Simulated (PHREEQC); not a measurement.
Synthetic water in mg/kgw, 80 °C, pH 8.42, pe 0.6:

```json
[
 {"constituent": "Na", "mg/kgw": "1920"},
 {"constituent": "K", "mg/kgw": "327"},
 {"constituent": "Ca", "mg/kgw": "219"},
 {"constituent": "Mg", "mg/kgw": "107"},
 {"constituent": "Cl", "mg/kgw": "3500"},
 {"constituent": "S(6) as SO4", "mg/kgw": "605"},
 {"constituent": "Alkalinity as HCO3", "mg/kgw": "66.8"},
 {"constituent": "Ba", "mg/kgw": "2.75"},
 {"constituent": "Mn(2)", "mg/kgw": "1.27"},
 {"constituent": "Si as SiO2", "mg/kgw": "90.1"}
]
```

Valence states are taken as typed.

Computed with PHREEQC (ion-association model, wateq4f.dat).

**Question.** Give the saturation index SI = log(IAP/K) of Magnesite (MgCO3), Rhodochrosite (MnCO3), Portlandite (Ca(OH)2), Chalcedony (SiO2), Epsomite (MgSO4:7H2O), SiO2(a) (SiO2), before anything precipitates. Which could form?

**Answer.** Magnesite +0.45; Rhodochrosite +0.65; Portlandite -5.22; Chalcedony +0.12; Epsomite -4.05; SiO2(a) -0.56. Supersaturated: Magnesite, Rhodochrosite, Chalcedony. (pH 8.42.)

Constants without temperature data keep their 25 °C values here.
